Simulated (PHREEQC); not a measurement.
Part of a PHREEQC output (ion-association model, wateq4f.dat) (species under 1e-09 mol/kgw left out):

```
Initial solution 1.

-----------------------------Solution composition------------------------------

	Elements           Molality       Moles

	Cs                1.100e-02   1.100e-02
	Si                3.600e-05   3.600e-05

----------------------------Description of solution----------------------------

                                       pH  =  12.161      Charge balance
                                       pe  =   4.000
                        Activity of water  =   1.000
                 Ionic strength (mol/kgw)  =   1.100e-02
                       Mass of water (kg)  =   1.000e+00
                 Total alkalinity (eq/kg)  =   1.100e-02
                       Temperature (°C)  =  20.00
                  Electrical balance (eq)  =  -1.214e-17
 Percent error, 100*(Cat-|An|)/(Cat+|An|)  =  -0.00
                               Iterations  =  10
                                  Total H  = 1.110235e+02
                                  Total O  = 5.551732e+01

----------------------------Distribution of species----------------------------

                                               Log       Log       Log    mole V
   Species          Molality    Activity  Molality  Activity     Gamma  cm³/mol

   OH-             1.096e-02   9.829e-03    -1.960    -2.008    -0.047     (0)
   H2O             5.551e+01   9.996e-01     1.744    -0.000     0.000     18.05
Cs            1.100e-02
   Cs+             1.100e-02   9.887e-03    -1.959    -2.005    -0.046     (0)
Si            3.600e-05
   H3SiO4-         3.271e-05   2.938e-05    -4.485    -4.532    -0.047     (0)
   H2SiO4-2        3.125e-06   2.070e-06    -5.505    -5.684    -0.179     (0)
   H4SiO4          1.642e-07   1.647e-07    -6.784    -6.783     0.001     (0)

------------------------------Saturation indices-------------------------------

  Phase               SI** log IAP   log K(293 K,   1 atm)

  Chalcedony       -3.17     -6.78   -3.61  SiO2
  Cristobalite     -3.13     -6.78   -3.66  SiO2
  H2(g)           -32.32    -35.45   -3.13  H2
  H2O(g)           -1.64     -0.00    1.64  H2O
  O2(g)           -20.27    -23.12   -2.85  O2
  Quartz           -2.73     -6.78   -4.06  SiO2
  Silicagel        -3.71     -6.78   -3.07  SiO2
  SiO2(a)          -4.03     -6.78   -2.75  SiO2

**For a gas, SI = log10(fugacity). Fugacity = pressure * phi / 1 atm.
  For ideal gases, phi = 1.
```

Q: What share of the Si does its main species hold, and what mean charge does dissolved Si carry?

A: H3SiO4- holds 91 % of the Si; over all its species the charge per Si is -1.08.

Precipitation was switched off in this run. Species that the database lacks are ignored. Rows of some solids may be left out of the saturation table. The pe isn't typed and stays at its default of 4, so the indices of metals, sulfur and redox gases mean little.
